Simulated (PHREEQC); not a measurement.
Solution (36 °C): 0.2 mol Na2SO4, 1.7 mol MgSO4 and 1.3 mol NaCl per kg of water. Closed to the air; pH follows from the charge balance.

Computed with PHREEQC (Pitzer model, pitzer.dat).

### Question
Give the saturation index SI = log(IAP/K) of Hexahydrite (MgSO4:6H2O), Kieserite (MgSO4:H2O), Mirabilite (Na2SO4:10H2O), Epsomite (MgSO4:7H2O), Bischofite (MgCl2:6H2O), before anything precipitates. Which could form?

### Answer
Hexahydrite -0.63; Kieserite -1.50; Mirabilite -1.05; Epsomite -0.50; Bischofite -4.97. All of them are undersaturated.

Constants without temperature data keep their 25 °C values here.
